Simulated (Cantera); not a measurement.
Charge: 1 mol acetone, 0.17 mol NH3, at 698.15 K and 74300 Torr.

Method: chemical equilibrium by Gibbs-energy minimisation in Cantera with the NASA 1993 tables (ideal gas, pure condensed phases). Candidate condensed phases: C, C6H6, C7H8, C8H18, H2O; 136 gas species. The feed counts by its element totals alone. The ideal-gas law is rough above about 30 bar. Equilibrium is a limit: real reactors are often held back by kinetics, nucleation or transport.

Base state: CH4 0.535, H2O 0.357, CO2 0.0444, N2 0.0376, H2 0.0247, NH3 0.000716, CO 0.000321, C2H6 4.87e-5 (mole fractions); condensed: C(graphite).

Task: What changes in the equilibrium state with this change: temperature from 698.15 K to 1200 K?

Result: 
```csv
species,before,after
H2,0.0247,0.410
CH4,0.535,0.263
H2O,0.357,0.137
CO,0.000321,0.130
CO2,0.0444,0.0316
N2,0.0376,0.0276
C2H4,4.40e-9,2.08e-5
C2H6,4.87e-5,0.000130
"C(graphite), mol",1.70,1.71
```

Task: What changes in the equilibrium state with this change: pressure from 74300 Torr to 19500 Torr?

Result: 
```tsv
species	before	after
CH4	0.535	0.518
H2O	0.357	0.352
H2	0.0247	0.0475
N2	0.0376	0.0373
CO2	0.0444	0.0444
C2H6	4.87e-5	2.38e-5
CO	0.000321	0.000626
NH3	0.000716	0.000498
C(graphite), mol	1.70	1.72
```
